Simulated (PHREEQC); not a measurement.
PHREEQC input (ion-association model, wateq4f.dat):

```
SOLUTION 1
  temp 25
  units mmol/kgw
  pH 7 charge
  S(6) 10.7
  K 15.8
  C(4) 3.5
END
```

Output (species under 1e-12 mol/kgw left out):

```
Initial solution 1.

-----------------------------Solution composition------------------------------

	Elements           Molality       Moles

	C(4)              3.500e-03   3.500e-03
	K                 1.580e-02   1.580e-02
	S(6)              1.070e-02   1.070e-02

----------------------------Description of solution----------------------------

                                       pH  =   2.472      Charge balance
                                       pe  =   4.000
                        Activity of water  =   0.999
                 Ionic strength (mol/kgw)  =   2.762e-02
                       Mass of water (kg)  =   1.000e+00
                 Total alkalinity (eq/kg)  =  -5.600e-03
                       Total CO2 (mol/kg)  =   3.500e-03
                       Temperature (°C)  =  25.00
                  Electrical balance (eq)  =  -6.939e-18
 Percent error, 100*(Cat-|An|)/(Cat+|An|)  =  -0.00
                               Iterations  =   9
                                  Total H  = 1.110180e+02
                                  Total O  = 5.555602e+01

----------------------------Distribution of species----------------------------

                                               Log       Log       Log    mole V
   Species          Molality    Activity  Molality  Activity     Gamma  cm³/mol

   H+              3.847e-03   3.375e-03    -2.415    -2.472    -0.057      0.00
   OH-             3.493e-12   2.965e-12   -11.457   -11.528    -0.071     (0)
   H2O             5.551e+01   9.994e-01     1.744    -0.000     0.000     18.07
C(4)          3.500e-03
   CO2             3.499e-03   3.522e-03    -2.456    -2.453     0.003     (0)
   HCO3-           5.394e-07   4.639e-07    -6.268    -6.334    -0.065     (0)
K             1.580e-02
   K+              1.531e-02   1.301e-02    -1.815    -1.886    -0.071     (0)
   KSO4-           4.858e-04   4.178e-04    -3.314    -3.379    -0.065     (0)
S(6)          1.070e-02
   SO4-2           8.460e-03   4.570e-03    -2.073    -2.340    -0.267     (0)
   HSO4-           1.754e-03   1.500e-03    -2.756    -2.824    -0.068     (0)
   KSO4-           4.858e-04   4.178e-04    -3.314    -3.379    -0.065     (0)

------------------------------Saturation indices-------------------------------

  Phase               SI** log IAP   log K(298 K,   1 atm)

  CO2(g)           -0.99     -2.45   -1.47  CO2
  H2(g)           -12.94    -16.09   -3.15  H2
  H2O(g)           -1.51     -0.00    1.51  H2O
  O2(g)           -57.30    -60.19   -2.89  O2

**For a gas, SI = log10(fugacity). Fugacity = pressure * phi / 1 atm.
  For ideal gases, phi = 1.
```

No solid was allowed to form. Rows of some solids may be left out of the saturation table. The pe isn't typed and stays at its default of 4, so the indices of metals, sulfur and redox gases mean little.
